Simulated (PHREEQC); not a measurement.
PHREEQC input (ion-association model, phreeqc.dat):

```
SOLUTION 1
  temp 25
  units mol/kgw
  pH 7 charge
  F 0.011
  N(-3) 0.0005
END
```

Output (species under 1e-10 mol/kgw left out):

```
Initial solution 1.

-----------------------------Solution composition------------------------------

	Elements           Molality       Moles

	F                 1.100e-02   1.100e-02
	N(-3)             5.000e-04   5.000e-04

----------------------------Description of solution----------------------------

                                       pH  =   2.668      Charge balance
                                       pe  =   4.000
    Specific Conductance (µS/cm,  25°C)  = 938
                        Density (g/cm³)  =   0.99716
                               Volume (L)  =   1.00307
                        Activity of water  =   1.000
                 Ionic strength (mol/kgw)  =   2.766e-03
                       Mass of water (kg)  =   1.000e+00
                 Total alkalinity (eq/kg)  =  -1.050e-02
                       Temperature (°C)  =  25.00
                  Electrical balance (eq)  =  -1.573e-13
 Percent error, 100*(Cat-|An|)/(Cat+|An|)  =  -0.00
                               Iterations  =   7
                                  Total H  = 1.110249e+02
                                  Total O  = 5.550622e+01

----------------------------Distribution of species----------------------------

                                               Log       Log       Log    mole V
   Species          Molality    Activity  Molality  Activity     Gamma  cm³/mol

   H+              2.266e-03   2.149e-03    -2.645    -2.668    -0.023      0.00
   H2O             5.551e+01   9.998e-01     1.744    -0.000     0.000     18.07
F             1.100e-02
   HF              8.150e-03   8.155e-03    -2.089    -2.089     0.000     12.50
   F-              2.683e-03   2.531e-03    -2.571    -2.597    -0.025     -1.30
   HF2-            8.389e-05   7.919e-05    -4.076    -4.101    -0.025     22.08
N(-3)         5.000e-04
   NH4+            5.000e-04   4.713e-04    -3.301    -3.327    -0.026     17.98
   NH3             1.249e-10   1.250e-10    -9.903    -9.903     0.000     24.42

------------------------------Saturation indices-------------------------------

  Phase               SI** log IAP   log K(298 K,   1 atm)

  H2(g)           -13.38    -16.49   -3.10  H2
  H2O(g)           -1.50     -0.00    1.50  H2O
  NH3(g)          -11.70     -9.90    1.80  NH3
  O2(g)           -56.52    -59.41   -2.89  O2

**For a gas, SI = log10(fugacity). Fugacity = pressure * phi / 1 atm.
  For ideal gases, phi = 1.
```

No solid was allowed to form. Species that the database lacks are ignored. Rows of some solids may be left out of the saturation table. The pe isn't typed and stays at its default of 4, so the indices of metals, sulfur and redox gases mean little.
